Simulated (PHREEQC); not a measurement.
Synthetic water in mg/L, 20 °C, pH 6.47, pe 11.1:

```csv
constituent,mg/L
Na,1480
K,98.4
Ca,1100
Mg,45.4
Cl,4400
S(6) as SO4,128
Alkalinity as HCO3,5.91
Ba,2.75
```

Cl is adjusted to close the charge balance.
Valence states are taken as typed.

The numbers come from PHREEQC with the ion-association model, phreeqc.dat.

Question: The ionic strength comes out as 0.155 mol/kgw. What activity coefficients do KSO4-, K+, Ca+2, Mg+2, SO4-2 get?

Answer: KSO4- 0.76, K+ 0.73, Ca+2 0.35, Mg+2 0.37, SO4-2 0.32.

No solid was allowed to form. The solution is supersaturated, for example in Barite, so a real one may precipitate; this is no full list.
